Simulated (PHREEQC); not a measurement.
# Brine: an equilibrium model

Solution (20 °C): 0.84 mol KCl, 0.13 mol SrCl2 and 2.1e-05 mol H4SiO4 per kg of water. Closed to the air; pH follows from the charge balance.

Computed with PHREEQC (Pitzer model, pitzer.dat).

### Question
Give the saturation index SI = log(IAP/K) of Sylvite (KCl), SiO2(a) (SiO2), before anything precipitates. Which could form?

### Answer
Sylvite -1.32; SiO2(a) -1.93. All of them are undersaturated. (pH 6.89.)

In brines, pH and single-ion activities rest on the MacInnes convention.
